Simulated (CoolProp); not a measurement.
The fluid at 386.42 K and 0.0695 MPa flows at 14 m/s in a round tube of 12.7 mm bore and 0.25 µm roughness, fully developed (64/Re and Nu = 3.66 if laminar; Colebrook and Gnielinski if turbulent). The same conditions are run with several fluids, on thermodynamics alone (safety and materials aside).

Computed with CoolProp (reference Helmholtz-energy equation of state of each fluid (n-heptane: Span 2003; sulfur hexafluoride: Guder 2009; R245fa: Akasaka 2015; R1234ze(E): Thol 2016; propylene: Lemmon 2013)).

| fluid | Reynolds number | Darcy friction factor | pressure drop (Pa/m) | heat-transfer coefficient (W/(m² K)) | mass flow (kg/h) |
|---|---|---|---|---|---|
| n-heptane | 52800 | 0.0207 | 357 | 184 | 14.3 |
| sulfur hexafluoride | 29500 | ? | ? | 112 | ? |
| R245fa | 33900 | 0.0229 | 517 | 139 | 18.7 |
| R1234ze(E) | 27600 | 0.0240 | 460 | 115 | 15.9 |
| propylene | ? | 0.0280 | 198 | ? | ? |

**Question.** Some entries are withheld; supply them.

**Answer.** 
- sulfur hexafluoride, Darcy friction factor: 0.0236
- sulfur hexafluoride, pressure drop (Pa/m): 578
- sulfur hexafluoride, mass flow (kg/h): 20.2
- propylene, Reynolds number: 14700
- propylene, heat-transfer coefficient (W/(m² K)): 88.9
- propylene, mass flow (kg/h): 5.84

Transport values come from each fluid's own correlations; those of R245fa, R1234ze(E), propylene are estimates that may be off by 10 % or more.
